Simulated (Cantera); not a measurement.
Charge: 1 mol SiCl4, 0.95 mol CH4, 1100 mol H2.

Equilibrium computed with Cantera from the NASA thermochemical tables; the gas is ideal and each condensed phase is pure. Candidate condensed phases: C, C6H6, C7H8, C8H18, Si, SiC; 109 gas species. Mutual solubility and eutectic melting of coexisting phases are not modelled. The tables' values for SiCl3 are old estimates. Kinetics and transport are ignored.

Stable condensed phases, one row left out:

```
T in K \ P in Pa
            100    240    560   1300   3200   7500  18000  42000 100000
   1798       A      A      A      A      A      A      A      A      A
   1748       A      A      A      A      A      A      A      A      A
   1698       A      A      A      A      A      A      A      A      A
   1598       A      A      A      A      A      A      A      B      B
   1548       A      A      A      A      A      B      B      B      B
   1498       A      A      B      B      B      B      B      B      B
   1448       B      B      B      B      B      B      B      B      B
   1398       B      B      B      B      B      B      B      B      B
```

A: SiC; B: Si + SiC.

Give the row for 1648 K.

100: SiC; 240: SiC; 560: SiC; 1300: SiC; 3200: SiC; 7500: SiC; 18000: SiC; 42000: SiC; 100000: Si + SiC.
